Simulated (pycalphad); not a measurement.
Phase fractions of Si-4.52Mn (at.%)

All values are pycalphad results on the COST 507 light-alloy database (1999) (1 atm), not direct measurements. These are 1990s assessments: newer ones move some temperatures and phases. Amounts are mole fractions of atoms. Kinetics are ignored, which matters at the lower temperatures.

```csv
T (°C),LIQUID,DIAMOND_A4,MN11SI19
1397,1.000,-,-
1317,0.268,0.732,-
1237,0.174,0.826,-
1157,0.142,0.858,-
1077,-,0.877,0.123
997,-,0.877,0.123
917,-,0.877,0.123
837,-,0.877,0.123
757,-,0.877,0.123
677,-,0.877,0.123
597,-,0.877,0.123
517,-,0.877,0.123
437,-,0.877,0.123
357,-,0.877,0.123
277,-,0.877,0.123
```

Database names, with the compositions (at.%) that they take in these runs: MN11SI19: Si 63 Mn 37. DIAMOND_A4 is diamond (Si).
